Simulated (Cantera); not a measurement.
An isothermal, constant-pressure homogeneous reactor starts with 1.08 % C2H6, 0.824 % O2, 98.1 % N2, at 1225 K and 0.977 atm.

Computed with Cantera and GRI-Mech 3.0 (53 species, 325 reactions). GRI-Mech 3.0 stops at C3 and has no aromatics, soot or wall deposition, so with more carbon than oxygen in the feed, carbon stays in small species such as C2H2 where larger ones or solid carbon would form.

x: mole fraction; the columns are a selection and need not sum to one.

```csv
t (s),x C2H6,x O2,x HCO,x C2H2,x HO2,x NO,x CH4
0.000500,0.0107,0.00822,4.80e-10,1.82e-8,7.48e-6,<1e-12,7.19e-6
0.00138,0.00953,0.00805,2.68e-8,2.69e-6,1.74e-5,5.42e-12,4.38e-5
0.00382,___,___,___,___,___,1.32e-10,___
0.0106,0.000368,0.00246,1.38e-7,0.000926,2.68e-6,2.00e-9,0.00155
0.0292,7.64e-5,0.000688,1.12e-8,0.00189,3.24e-7,1.92e-9,0.00218
0.0809,___,___,___,___,___,___,0.00239
0.224,1.04e-5,9.78e-5,1.92e-10,0.00312,1.61e-8,1.10e-9,0.00247
0.618,4.37e-6,3.71e-5,3.68e-11,0.00348,3.42e-9,9.67e-10,0.00251
1.71,1.93e-6,1.21e-5,9.79e-12,0.00371,6.03e-10,8.82e-10,0.00252
4.73,9.91e-7,2.69e-6,4.09e-12,0.00383,8.08e-11,8.03e-10,0.00253
13.1,7.39e-7,1.77e-7,2.93e-12,0.00387,4.29e-12,6.85e-10,0.00254
36.2,7.24e-7,1.93e-10,2.83e-12,0.00386,<1e-12,4.60e-10,0.00256
100,7.33e-7,<1e-12,2.76e-12,0.00382,<1e-12,1.55e-10,0.00262
```

What belongs in the gaps?


- 0.00382, x C2H6: 0.00489
- 0.00382, x O2: 0.00686
- 0.00382, x HCO: 2.10e-7
- 0.00382, x C2H2: 8.88e-5
- 0.00382, x HO2: 1.47e-5
- 0.00382, x CH4: 0.000339
- 0.0809, x C2H6: 2.65e-5
- 0.0809, x O2: 0.000249
- 0.0809, x HCO: 1.28e-9
- 0.0809, x C2H2: 0.00260
- 0.0809, x HO2: 6.85e-8
- 0.0809, x NO: 1.38e-9
